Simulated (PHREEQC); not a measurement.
A PHREEQC input (ion-association model, phreeqc.dat):

```
SOLUTION 1
  temp 25
  units mg/L
  pH 5.94
  pe 11
  Na 0.00393
  K 0.000617
  Ca 0.00926
  Mg 0.00676
  Cl 0.0101
  S(6) 0.0337 as SO4
  Alkalinity 0.0145 as HCO3
  O(0) 0.00018
  Ba 0.00011
  Pb 0.00594
END
USE solution 1
EQUILIBRIUM_PHASES 1
  Gypsum 0 0
  CO2(g) 2 10
END
```

The run finishes without an error or a warning.

Its last state differs from that of the intended input:

| quantity | as run | intended |
|---|---|---|
| pH | 3.08 | 4.91 |
| ionic strength (mol/kgw) | 0.000855 | 1.44e-5 |
| CO2 (mol/kgw) | 1.58 | 0.000340 |
| HCO3- (mol/kgw) | 0.000854 | 1.25e-5 |
| (CO2)2 (mol/kgw) | 0.0458 | 2.13e-9 |
| HSO4- (mol/kgw) | 2.38e-8 | 4.10e-10 |
| SI of Cerussite (PbCO3) | -5.00 | -4.75 |
| SI of Barite (BaSO4) | -5.86 | -5.72 |

**Question.** One thing in the input isn't as intended. What explains the difference?

**Answer.** One answer among several that fit: The fault: the CO2 pressure typed with the wrong sign of its logarithm. The line should read `CO2(g) -2` where the input has `CO2(g) 2`.
